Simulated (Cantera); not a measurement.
## Silicon carbide growth: SiF₄ + C₂H₄ + H₂

Input: 1 mol SiF₄, a varied amount of C₂H₄, 17 mol H₂, equilibrated at 1330 Pa.

Equilibrium computed with Cantera from the NASA thermochemical tables; the gas is ideal and each condensed phase is pure. Candidate condensed phases: C, C₆H₆, C₇H₈, C₈H₁₈, Si, SiC; 113 gas species. The tables' values for SiF₂, SiF₃ are old estimates. Rates play no part.

**Question.** Map the stable condensed phases over T = 1948, 1998, 2048, 2098, 2148, 2198, 2248, 2298, 2348 K and n(C₂H₄) in mol = 0.079, 0.097, 0.12, 0.15, 0.18, 0.22, 0.27, 0.33, 0.41, 0.5, 0.61, 0.75, 0.92.

**Answer.** 
```
T in K \ n(C₂H₄) in mol
         0.079 0.097  0.12  0.15  0.18  0.22  0.27  0.33  0.41   0.5  0.61  0.75  0.92
   2348      A     A     B     B     B     B     B     B     B     B     B     B     B
   2298      A     B     B     B     B     B     B     B     B     B     B     B     B
   2248      B     B     B     B     B     B     B     B     B     B     B     B     B
   2198      B     B     B     B     B     B     B     B     B     B     B     B     B
   2148      B     B     B     B     B     B     B     B     B     B     B     B     B
   2098      B     B     B     B     B     B     B     B     B     B     B     B     B
   2048      B     B     B     B     B     B     B     B     B     B     B     B     B
   1998      B     B     B     B     B     B     C     C     C     C     C     C     C
   1948      C     C     C     C     C     C     C     C     C     C     C     C     C
```
A: gas only; B: C; C: C + SiC.
